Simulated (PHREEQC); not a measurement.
A solution holds 6 mmol/kgw HF and 0.0049 mmol/kgw H4SiO4, at 25 °C. Closed to the air; pH follows from the charge balance.

Equilibrium calculation in PHREEQC: ion-association model, phreeqc.dat.

Problem. Give the saturation index SI = log(IAP/K) of SiO2(a) (SiO2), Chalcedony (SiO2), Quartz (SiO2), before anything precipitates. Which could form?

Solution. SiO2(a) -5.08; Chalcedony -4.24; Quartz -3.81. All of them are undersaturated. (pH 2.77.)

SiF6-2 is the database's only silicon fluoride.

A positive SI says that a solid can form, not how fast.
